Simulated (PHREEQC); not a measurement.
PHREEQC input (ion-association model, wateq4f.dat):

```
SOLUTION 1
  temp 55
  units mmol/kgw
  pH 7 charge
  B 35
  F 140
  N(-3) 35
END
```

Output:

```
Initial solution 1.

-----------------------------Solution composition------------------------------

	Elements           Molality       Moles

	B                 3.500e-02   3.500e-02
	F                 1.400e-01   1.400e-01
	N(-3)             3.500e-02   3.500e-02

----------------------------Description of solution----------------------------

                                       pH  =   2.911      Charge balance
                                       pe  =   4.000
                        Activity of water  =   0.999
                 Ionic strength (mol/kgw)  =   3.643e-02
                       Mass of water (kg)  =   1.000e+00
                 Total alkalinity (eq/kg)  =  -1.050e-01
                       Temperature (°C)  =  55.00
                  Electrical balance (eq)  =  -6.953e-13
 Percent error, 100*(Cat-|An|)/(Cat+|An|)  =  -0.00
                               Iterations  =   9
                                  Total H  = 1.111728e+02
                                  Total O  = 5.551638e+01

----------------------------Distribution of species----------------------------

                                               Log       Log       Log    mole V
   Species          Molality    Activity  Molality  Activity     Gamma  cm³/mol

   H+              1.428e-03   1.228e-03    -2.845    -2.911    -0.066      0.00
   OH-             6.976e-11   5.746e-11   -10.156   -10.241    -0.084     (0)
   H2O             5.551e+01   9.986e-01     1.744    -0.001     0.000     18.28
B             3.500e-02
   BF4-            2.969e-02   2.419e-02    -1.527    -1.616    -0.089     (0)
   BF3OH-          2.336e-03   1.904e-03    -2.631    -2.720    -0.089     (0)
   H3BO3           1.883e-03   1.899e-03    -2.725    -2.721     0.004     (0)
   BF2(OH)2-       1.085e-03   8.840e-04    -2.965    -3.054    -0.089     (0)
   BF(OH)3-        3.245e-06   2.644e-06    -5.489    -5.578    -0.089     (0)
   H2BO3-          1.796e-09   1.463e-09    -8.746    -8.835    -0.089     (0)
F             1.400e-01
   BF4-            2.969e-02   2.419e-02    -1.527    -1.616    -0.089     (0)
   HF              8.497e-03   8.568e-03    -2.071    -2.067     0.004     (0)
   F-              3.192e-03   2.629e-03    -2.496    -2.580    -0.084     (0)
   BF3OH-          2.336e-03   1.904e-03    -2.631    -2.720    -0.089     (0)
   BF2(OH)2-       1.085e-03   8.840e-04    -2.965    -3.054    -0.089     (0)
   HF2-            1.197e-04   9.857e-05    -3.922    -4.006    -0.084     (0)
   H2F2            6.060e-05   6.111e-05    -4.217    -4.214     0.004     (0)
   BF(OH)3-        3.245e-06   2.644e-06    -5.489    -5.578    -0.089     (0)
H(0)          1.615e-17
   H2              8.074e-18   8.142e-18   -17.093   -17.089     0.004     (0)
N(-3)         3.500e-02
   NH4+            3.500e-02   2.907e-02    -1.456    -1.537    -0.081     (0)
   NH3             9.176e-08   9.176e-08    -7.037    -7.037     0.000     (0)
O(0)          0.000e+00
   O2              0.000e+00   0.000e+00   -49.410   -49.406     0.004     (0)

------------------------------Saturation indices-------------------------------

  Phase               SI** log IAP   log K(328 K,   1 atm)

  H2(g)           -13.82    -17.09   -3.27  H2
  H2O(g)           -0.81     -0.00    0.80  H2O
  NH3(g)           -8.26     -7.04    1.22  NH3
  O2(g)           -46.36    -49.41   -3.05  O2

**For a gas, SI = log10(fugacity). Fugacity = pressure * phi / 1 atm.
  For ideal gases, phi = 1.
```

Precipitation was switched off in this run. Away from 25 °C the constants follow the database's enthalpies or fits; those with neither stay at their 25 °C values. Real BF4- forms and hydrolyses slowly; the run takes it at equilibrium. Rows of some solids may be left out of the saturation table. The pe isn't typed and stays at its default of 4, so the indices of metals, sulfur and redox gases mean little. Solids whose constants lack an enthalpy keep their 25 °C log K in the table.
